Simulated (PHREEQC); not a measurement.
4.9 g of hydrous ferric oxide (600 m²/g; 0.2 weak and 0.005 strong sites per Fe, Dzombak-Morel constants, diffuse double layer) in 1 kg of water with 0.1 mol/kgw of an inert sodium salt and 3.8e-05 mol/kgw CuCl2 and 0.00051 mol/kgw ZnCl2, at 25 °C; the pH is set by adding NaOH or the inert anion's acid. O2 is buffered at 0.21 atm. No CO2 enters from the air. No solid was allowed to form.

The series has 17 steps of pH, from 4 to 12.

Model: ion-association model, wateq4f.dat, run in PHREEQC.

### Question
Near which pH is half of the Cu sorbed, and on which side is more sorbed?

### Answer
Near pH 4.2, with more sorbed at higher pH.

### Question
Near which pH is half of the Zn sorbed, and on which side is more sorbed?

### Answer
Near pH 5.6, with more sorbed at higher pH.

The database's constant for dissolved Cu(OH)2 is higher than later reviews accept.
